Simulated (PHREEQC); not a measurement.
PHREEQC input (ion-association model, phreeqc.dat):

```
SOLUTION 1
  temp 25
  units mmol/kgw
  pH 7 charge
  F 177
  Si 27
  N(-3) 54
  B 2.5
  S(6) 2.4
END
```

Output:

```
Initial solution 1.

-----------------------------Solution composition------------------------------

	Elements           Molality       Moles

	B                 2.500e-03   2.500e-03
	F                 1.770e-01   1.770e-01
	N(-3)             5.400e-02   5.400e-02
	S(6)              2.400e-03   2.400e-03
	Si                2.700e-02   2.700e-02

----------------------------Description of solution----------------------------

                                       pH  =   2.216      Charge balance
                                       pe  =   4.000
    Specific Conductance (µS/cm,  25°C)  = 5731
                        Density (g/cm³)  =   1.00013
                               Volume (L)  =   1.00525
                        Activity of water  =   0.998
                 Ionic strength (mol/kgw)  =   8.940e-02
                       Mass of water (kg)  =   1.000e+00
                 Total alkalinity (eq/kg)  =  -1.278e-01
                       Temperature (°C)  =  25.00
                  Electrical balance (eq)  =  -1.337e-12
 Percent error, 100*(Cat-|An|)/(Cat+|An|)  =  -0.00
                               Iterations  =  12
                                  Total H  = 1.112431e+02
                                  Total O  = 5.551699e+01

----------------------------Distribution of species----------------------------

                                               Log       Log       Log    mole V
   Species          Molality    Activity  Molality  Activity     Gamma  cm³/mol

   H+              7.319e-03   6.075e-03    -2.136    -2.216    -0.081      0.00
   OH-             2.160e-12   1.663e-12   -11.666   -11.779    -0.113     -3.76
   H2O             5.551e+01   9.983e-01     1.744    -0.001     0.000     18.07
B             2.500e-03
   BF4-            2.106e-03   1.659e-03    -2.676    -2.780    -0.104     (0)
   H3BO3           2.290e-04   2.338e-04    -3.640    -3.631     0.009     39.23
   BF3OH-          1.333e-04   1.050e-04    -3.875    -3.979    -0.104     (0)
   BF2(OH)2-       3.132e-05   2.467e-05    -4.504    -4.608    -0.104     (0)
   BF(OH)3-        7.535e-08   5.934e-08    -7.123    -7.227    -0.104     (0)
   H2BO3-          2.812e-11   2.214e-11   -10.551   -10.655    -0.104     (0)
F             1.770e-01
   SiF6-2          2.693e-02   1.050e-02    -1.570    -1.979    -0.409     43.58
   HF              5.691e-03   5.809e-03    -2.245    -2.236     0.009     12.50
   BF4-            2.106e-03   1.659e-03    -2.676    -2.780    -0.104     (0)
   F-              8.280e-04   6.376e-04    -3.082    -3.195    -0.113     -1.06
   BF3OH-          1.333e-04   1.050e-04    -3.875    -3.979    -0.104     (0)
   BF2(OH)2-       3.132e-05   2.467e-05    -4.504    -4.608    -0.104     (0)
   HF2-            1.805e-05   1.421e-05    -4.744    -4.847    -0.104     22.31
   BF(OH)3-        7.535e-08   5.934e-08    -7.123    -7.227    -0.104     (0)
H(0)          5.118e-16
   H2              2.559e-16   2.612e-16   -15.592   -15.583     0.009     28.61
N(-3)         5.400e-02
   NH4+            5.360e-02   4.043e-02    -1.271    -1.393    -0.122     18.16
   NH4SO4-         3.971e-04   3.127e-04    -3.401    -3.505    -0.104     38.08
   NH3             3.716e-09   3.793e-09    -8.430    -8.421     0.009     24.42
O(0)          0.000e+00
   O2              0.000e+00   0.000e+00   -61.225   -61.216     0.009     30.40
S(6)          2.400e-03
   SO4-2           1.553e-03   6.004e-04    -2.809    -3.222    -0.413     15.52
   HSO4-           4.502e-04   3.546e-04    -3.347    -3.450    -0.104     40.52
   NH4SO4-         3.971e-04   3.127e-04    -3.401    -3.505    -0.104     38.08
Si            2.700e-02
   SiF6-2          2.693e-02   1.050e-02    -1.570    -1.979    -0.409     43.58
   H4SiO4          7.375e-05   7.528e-05    -4.132    -4.123     0.009     52.08
   H3SiO4-         2.351e-12   1.827e-12   -11.629   -11.738    -0.109     28.23
   H2SiO4-2        5.123e-23   2.046e-23   -22.290   -22.689    -0.399     (0)

------------------------------Saturation indices-------------------------------

  Phase               SI** log IAP   log K(298 K,   1 atm)

  Chalcedony       -0.57     -4.12   -3.55  SiO2
  H2(g)           -12.48    -15.58   -3.10  H2
  H2O(g)           -1.50     -0.00    1.50  H2O
  NH3(g)          -10.22     -8.42    1.80  NH3
  O2(g)           -58.32    -61.22   -2.89  O2
  Quartz           -0.14     -4.12   -3.98  SiO2
  SiO2(a)          -1.41     -4.12   -2.71  SiO2

**For a gas, SI = log10(fugacity). Fugacity = pressure * phi / 1 atm.
  For ideal gases, phi = 1.
```

No solid was allowed to form. Complexes and solids missing from the database can't appear. SiF6-2 is the database's only silicon fluoride. Real BF4- forms and hydrolyses slowly; the run takes it at equilibrium. Rows of some solids may be left out of the saturation table. The pe isn't typed and stays at its default of 4, so the indices of metals, sulfur and redox gases mean little. The printed conductance leaves out ions that have no diffusion coefficient in the database.
